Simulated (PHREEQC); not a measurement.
NaOH is added in steps, without added water, to 1 kg of water holding 3.8 mmol/kgw FeCl3, 2.4 mmol/kgw Na2SeO4, 2.5 mmol/kgw HCl and 2.1 mmol/kgw Na2SO4, at 25 °C. Oxygen alone is held at its pressure in air (log pO2 = -0.68). No CO2 enters from the air. Solids allowed: Goethite, Jarosite-Na, Halite, Mirabilite. Others were left out.

Base run: PHREEQC, ion-association model, wateq4f.dat. Each further column changes one thing. The table gives pH.

| NaOH added (mol) | base | temperature from 25 to 15 °C | Na2SO4 from 0.0021 to 0.0042 mol/kgw | Na2SeO4 left out | no solid may form |
|---|---|---|---|---|---|
| 0 | 1.96 | 1.95 | 1.99 | 1.94 | 2.50 |
| 0.001687 | 2.02 | 2.01 | 2.05 | 1.99 | 2.67 |
| 0.005063 | 2.16 | 2.15 | 2.19 | 2.14 | [?] |
| 0.00675 | 2.26 | 2.25 | 2.29 | 2.23 | [?] |
| 0.008438 | 2.38 | 2.37 | 2.41 | 2.35 | 4.08 |
| 0.01181 | 2.80 | 2.79 | 2.84 | 2.77 | 6.86 |
| 0.0135 | 3.52 | 3.51 | 3.56 | 3.50 | [?] |
| 0.01519 | 11.04 | 11.39 | 11.03 | 11.05 | [?] |
| 0.01856 | 11.59 | 11.94 | 11.59 | 11.60 | [?] |
| 0.02025 | 11.73 | 12.07 | 11.72 | 11.73 | 11.33 |
| 0.02194 | 11.83 | 12.17 | 11.82 | 11.83 | 11.55 |
| 0.02531 | 11.98 | 12.32 | 11.97 | 11.98 | [?] |
| 0.027 | 12.03 | 12.38 | 12.03 | 12.04 | [?] |

What belongs in the gaps?


- 0.005063, no solid may form: 3.20
- 0.00675, no solid may form: 3.58
- 0.0135, no solid may form: 7.70
- 0.01519, no solid may form: 8.71
- 0.01856, no solid may form: 10.88
- 0.02531, no solid may form: 11.80
- 0.027, no solid may form: 11.89

 In at least one series the solution becomes supersaturated in solids that the run did not let form, among them Goethite, Jarosite-Na.
